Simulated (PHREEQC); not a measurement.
Part of a PHREEQC output (ion-association model, wateq4f.dat) (species under 1e-09 mol/kgw left out):

```
Initial solution 1.

-----------------------------Solution composition------------------------------

	Elements           Molality       Moles

	K                 2.500e-02   2.500e-02
	P                 2.500e-02   2.500e-02
	S(6)              6.300e-04   6.300e-04
	Zn                1.200e-04   1.200e-04

----------------------------Description of solution----------------------------

                                       pH  =   3.614      Charge balance
                                       pe  =   4.000
                        Activity of water  =   0.999
                 Ionic strength (mol/kgw)  =   2.614e-02
                       Mass of water (kg)  =   1.000e+00
                 Total alkalinity (eq/kg)  =  -1.020e-03
                       Temperature (°C)  =  25.00
                  Electrical balance (eq)  =   9.571e-12
 Percent error, 100*(Cat-|An|)/(Cat+|An|)  =   0.00
                               Iterations  =  10
                                  Total H  = 1.110635e+02
                                  Total O  = 5.560874e+01

----------------------------Distribution of species----------------------------

                                               Log       Log       Log    mole V
   Species          Molality    Activity  Molality  Activity     Gamma  cm³/mol

   H+              2.766e-04   2.433e-04    -3.558    -3.614    -0.056      0.00
   H2O             5.551e+01   9.991e-01     1.744    -0.000     0.000     18.07
K             2.500e-02
   K+              2.495e-02   2.127e-02    -1.603    -1.672    -0.069     (0)
   KSO4-           5.343e-05   4.610e-05    -4.272    -4.336    -0.064     (0)
   KHPO4-          2.567e-07   2.214e-07    -6.591    -6.655    -0.064     (0)
P             2.500e-02
   H2PO4-          2.425e-02   2.092e-02    -1.615    -1.679    -0.064     (0)
   H3PO4           7.448e-04   7.493e-04    -3.128    -3.125     0.003     (0)
   HPO4-2          9.729e-06   5.338e-06    -5.012    -5.273    -0.261     (0)
   KHPO4-          2.567e-07   2.214e-07    -6.591    -6.655    -0.064     (0)
S(6)          6.300e-04
   SO4-2           5.634e-04   3.084e-04    -3.249    -3.511    -0.262     (0)
   KSO4-           5.343e-05   4.610e-05    -4.272    -4.336    -0.064     (0)
   HSO4-           8.503e-06   7.295e-06    -5.070    -5.137    -0.067     (0)
   ZnSO4           4.659e-06   4.687e-06    -5.332    -5.329     0.003     (0)
   Zn(SO4)2-2      2.177e-08   1.175e-08    -7.662    -7.930    -0.268     (0)
Zn            1.200e-04
   Zn+2            1.153e-04   6.483e-05    -3.938    -4.188    -0.250     (0)
   ZnSO4           4.659e-06   4.687e-06    -5.332    -5.329     0.003     (0)
   Zn(SO4)2-2      2.177e-08   1.175e-08    -7.662    -7.930    -0.268     (0)

------------------------------Saturation indices-------------------------------

  Phase               SI** log IAP   log K(298 K,   1 atm)

  Bianchite        -5.94     -7.70   -1.76  ZnSO4:6H2O
  Goslarite        -5.74     -7.70   -1.96  ZnSO4:7H2O
  H2(g)           -15.23    -18.38   -3.15  H2
  H2O(g)           -1.51     -0.00    1.51  H2O
  O2(g)           -52.73    -55.63   -2.89  O2
  Zincite(c)       -8.10      3.04   11.14  ZnO
  Zincosite       -10.71     -7.70    3.01  ZnSO4
  Zn(OH)2-a        -9.41      3.04   12.45  Zn(OH)2
  Zn(OH)2-b        -8.71      3.04   11.75  Zn(OH)2
  Zn(OH)2-c        -9.16      3.04   12.20  Zn(OH)2
  Zn(OH)2-e        -8.46      3.04   11.50  Zn(OH)2
  Zn(OH)2-g        -8.67      3.04   11.71  Zn(OH)2
  Zn2(OH)2SO4     -12.16     -4.66    7.50  Zn2(OH)2SO4
  Zn3(PO4)2:4w     -8.54    -40.58  -32.04  Zn3(PO4)2:4H2O
  Zn3O(SO4)2      -31.38    -12.36   19.02  ZnO:2ZnSO4
  Zn4(OH)6SO4     -26.98      1.42   28.40  Zn4(OH)6SO4
  ZnMetal         -37.95    -12.19   25.76  Zn
  ZnO(a)           -8.27      3.04   11.31  ZnO
  ZnSO4:H2O        -7.13     -7.70   -0.57  ZnSO4:H2O

**For a gas, SI = log10(fugacity). Fugacity = pressure * phi / 1 atm.
  For ideal gases, phi = 1.
```

What share of the Zn does its main species hold, and what mean charge does dissolved Zn carry?

Zn+2 holds 96 % of the Zn; over all its species the charge per Zn is 1.92.

Precipitation was switched off in this run. Complexes and solids missing from the database can't appear. H3PO4, which wateq4f.dat lacks, is added to it with the constant of phreeqc.dat. The database has no phosphate complexes of Zn. Rows of some solids may be left out of the saturation table. The pe isn't typed and stays at its default of 4, so the indices of metals, sulfur and redox gases mean little.
